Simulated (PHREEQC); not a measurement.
Part of a PHREEQC output (ion-association model, phreeqc.dat) (species under 1e-09 mol/kgw left out):

```
Initial solution 1.

-----------------------------Solution composition------------------------------

	Elements           Molality       Moles

	Al                2.900e-04   2.900e-04
	C(4)              3.700e-05   3.700e-05
	K                 7.400e-05   7.400e-05
	Na                8.929e-02   8.929e-02

----------------------------Description of solution----------------------------

                                       pH  =  13.371      Charge balance
                                       pe  =   4.000
    Specific Conductance (µS/cm,  10°C)  = 12691
                        Density (g/cm³)  =   1.00390
                               Volume (L)  =   0.99970
                        Activity of water  =   0.997
                 Ionic strength (mol/kgw)  =   8.938e-02
                       Mass of water (kg)  =   1.000e+00
                 Total alkalinity (eq/kg)  =   9.023e-02
                       Total CO2 (mol/kg)  =   3.700e-05
                       Temperature (°C)  =  10.00
                  Electrical balance (eq)  =  -1.462e-13
 Percent error, 100*(Cat-|An|)/(Cat+|An|)  =  -0.00
                               Iterations  =  14
                                  Total H  = 1.111026e+02
                                  Total O  = 5.559649e+01

----------------------------Distribution of species----------------------------

                                               Log       Log       Log    mole V
   Species          Molality    Activity  Molality  Activity     Gamma  cm³/mol

   OH-             8.900e-02   6.893e-02    -1.051    -1.162    -0.111     -4.70
   H2O             5.551e+01   9.970e-01     1.744    -0.001     0.000     18.02
Al            2.900e-04
   Al(OH)4-        2.900e-04   2.285e-04    -3.538    -3.641    -0.103     (0)
C(4)          3.700e-05
   CO3-2           2.830e-05   1.153e-05    -4.548    -4.938    -0.390     -6.36
   NaCO3-          8.682e-06   6.877e-06    -5.061    -5.163    -0.101     -2.43
   HCO3-           1.888e-08   1.508e-08    -7.724    -7.822    -0.098     23.62
K             7.400e-05
   K+              7.400e-05   5.749e-05    -4.131    -4.240    -0.110      8.60
Na            8.929e-02
   Na+             8.928e-02   7.106e-02    -1.049    -1.148    -0.099     -2.09
   NaCO3-          8.682e-06   6.877e-06    -5.061    -5.163    -0.101     -2.43

------------------------------Saturation indices-------------------------------

  Phase               SI** log IAP   log K(283 K,   1 atm)

  Al(OH)3(a)       -4.52      7.31   11.83  Al(OH)3
  CO2(g)          -13.46    -14.73   -1.27  CO2
  Gibbsite         -1.69      7.31    9.00  Al(OH)3
  H2(g)           -34.77    -37.82   -3.05  H2
  H2O(g)           -1.91     -0.00    1.91  H2O
  O2(g)           -19.07    -21.83   -2.77  O2

**For a gas, SI = log10(fugacity). Fugacity = pressure * phi / 1 atm.
  For ideal gases, phi = 1.
```

Question: What share of the C does its main species hold, and what mean charge does dissolved C carry?

Answer: CO3-2 holds 76 % of the C; over all its species the charge per C is -1.76.

This is a speciation only: nothing precipitates in the calculation. Species that the database lacks are ignored. At this temperature some constants are extrapolated from 25 °C, and those without enthalpy data are left unchanged. Rows of some solids may be left out of the saturation table. The pe isn't typed and stays at its default of 4, so the indices of metals, sulfur and redox gases mean little. Solids whose constants lack an enthalpy keep their 25 °C log K in the table.
